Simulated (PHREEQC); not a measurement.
**Acid mine or pickling water: an equilibrium model**

A made-up water analysis in mg/L, 25 °C, pH 4.16, pe 10:

```
constituent  mg/L
-----------  ----
Na            211
K            34.5
Ca            507
Mg            232
Cl            534
S(6) as SO4  1850
Fe(3)        2.94
Li           1.32
Ba           7.08
Sr           1.02
```

Valence states are taken as typed.

Equilibrium calculation in PHREEQC: ion-association model, phreeqc.dat.

Precipitation was switched off in this run.

What ionic strength, specific conductance does the model give?

ionic strength 0.0679 mol/kgw; specific conductance 4170 µS/cm.

In which forms is K present?

K+ 97 %, KSO4- 3.4 % of the K.

Examples of supersaturated solids here: Barite, Jarosite-K. Others may be too. Species that the database lacks are ignored.
